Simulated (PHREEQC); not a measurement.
PHREEQC input (ion-association model, wateq4f.dat):

```
SOLUTION 1
  temp 55
  units mol/kgw
  pH 7 charge
  S(6) 0.0095
  Cl 0.3152
  Mg 0.0076
  Cu(2) 0.15
END
```

Output (species under 1e-10 mol/kgw left out):

```
Initial solution 1.

-----------------------------Solution composition------------------------------

	Elements           Molality       Moles

	Cl                3.152e-01   3.152e-01
	Cu(2)             1.500e-01   1.500e-01
	Mg                7.600e-03   7.600e-03
	S(6)              9.500e-03   9.500e-03

----------------------------Description of solution----------------------------

                                       pH  =   1.898      Charge balance
                                       pe  =   4.000
                        Activity of water  =   0.993
                 Ionic strength (mol/kgw)  =   3.554e-01
                       Mass of water (kg)  =   1.000e+00
                 Total alkalinity (eq/kg)  =  -1.900e-02
                       Temperature (°C)  =  55.00
                  Electrical balance (eq)  =  -1.531e-14
 Percent error, 100*(Cat-|An|)/(Cat+|An|)  =  -0.00
                               Iterations  =   9
                                  Total H  = 1.110314e+02
                                  Total O  = 5.554422e+01

----------------------------Distribution of species----------------------------

                                               Log       Log       Log    mole V
   Species          Molality    Activity  Molality  Activity     Gamma  cm³/mol

   H+              1.650e-02   1.265e-02    -1.783    -1.898    -0.115      0.00
   H2O             5.551e+01   9.927e-01     1.744    -0.003     0.000     18.28
Cl            3.152e-01
   Cl-             2.506e-01   1.639e-01    -0.601    -0.785    -0.185     (0)
   CuCl+           5.642e-02   3.733e-02    -1.249    -1.428    -0.179     (0)
   CuCl2           4.064e-03   4.411e-03    -2.391    -2.355     0.036     (0)
   CuCl3-          6.283e-06   4.157e-06    -5.202    -5.381    -0.179     (0)
   CuCl4-2         2.840e-08   6.418e-09    -7.547    -8.193    -0.646     (0)
Cu(2)         1.500e-01
   Cu+2            8.614e-02   2.228e-02    -1.065    -1.652    -0.587     (0)
   CuCl+           5.642e-02   3.733e-02    -1.249    -1.428    -0.179     (0)
   CuCl2           4.064e-03   4.411e-03    -2.391    -2.355     0.036     (0)
   CuSO4           3.371e-03   3.659e-03    -2.472    -2.437     0.036     (0)
   CuCl3-          6.283e-06   4.157e-06    -5.202    -5.381    -0.179     (0)
   CuCl4-2         2.840e-08   6.418e-09    -7.547    -8.193    -0.646     (0)
   CuOH+           2.642e-08   1.748e-08    -7.578    -7.757    -0.179     (0)
   Cu2(OH)2+2      7.556e-09   2.003e-09    -8.122    -8.698    -0.577     (0)
Mg            7.600e-03
   Mg+2            7.018e-03   2.005e-03    -2.154    -2.698    -0.544     (0)
   MgSO4           5.823e-04   6.319e-04    -3.235    -3.199     0.036     (0)
S(6)          9.500e-03
   CuSO4           3.371e-03   3.659e-03    -2.472    -2.437     0.036     (0)
   SO4-2           3.046e-03   6.663e-04    -2.516    -3.176    -0.660     (0)
   HSO4-           2.500e-03   1.691e-03    -2.602    -2.772    -0.170     (0)
   MgSO4           5.823e-04   6.319e-04    -3.235    -3.199     0.036     (0)

------------------------------Saturation indices-------------------------------

  Phase               SI** log IAP   log K(328 K,   1 atm)

  Antlerite        -8.84     -0.55    8.29  Cu3(OH)4SO4
  Atacamite        -4.49      1.59    6.09  Cu2(OH)3Cl
  Brochantite     -13.76      1.58   15.34  Cu4(OH)6SO4
  Brucite         -13.93      1.09   15.02  Mg(OH)2
  Chalcanthite     -2.30     -4.84   -2.54  CuSO4:5H2O
  Cu(OH)2          -5.48      2.14    7.62  Cu(OH)2
  CuOCuSO4        -11.83     -2.69    9.15  CuO:CuSO4
  CuSO4            -6.62     -4.83    1.79  CuSO4
  Epsomite         -3.95     -5.90   -1.95  MgSO4:7H2O
  H2(g)           -11.80    -15.06   -3.27  H2
  H2O(g)           -0.81     -0.00    0.80  H2O
  Langite         -12.56      1.58   14.14  Cu4(OH)6SO4:H2O
  Melanothallite   -6.13     -3.22    2.90  CuCl2
  O2(g)           -50.41    -53.46   -3.05  O2
  Tenorite         -4.46      2.14    6.60  CuO

**For a gas, SI = log10(fugacity). Fugacity = pressure * phi / 1 atm.
  For ideal gases, phi = 1.
```

No solid was allowed to form. Complexes and solids missing from the database can't appear. Away from 25 °C the constants follow the database's enthalpies or fits; those with neither stay at their 25 °C values. Rows of some solids may be left out of the saturation table. The pe isn't typed and stays at its default of 4, so the indices of metals, sulfur and redox gases mean little. Solids whose constants lack an enthalpy keep their 25 °C log K in the table.
